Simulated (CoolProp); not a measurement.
The fluid at 314.42 K and 1.83 MPa is compressed adiabatically to 12.3 MPa with isentropic efficiency 0.9. The same conditions are run with several fluids, on thermodynamics alone (safety and materials aside).

Model: reference Helmholtz-energy equation of state of each fluid (CHF3 (R23): Penoncello 2003; C2F6 (R116): Lemmon 2006; R1123: Akasaka 2020), in CoolProp.

### Question
Rank CHF3 (R23), C2F6 (R116), R1123 by work (kJ/kg), highest first.

### Answer
CHF3 (R23) (78.4), R1123 (55.0), C2F6 (R116) (32.3)

| fluid | final temperature (K) | final density (kg/m³) |
|---|---|---|
| CHF3 (R23) | 445.1 | 280 |
| C2F6 (R116) | 391.5 | 693 |
| R1123 | 427.2 | 423 |
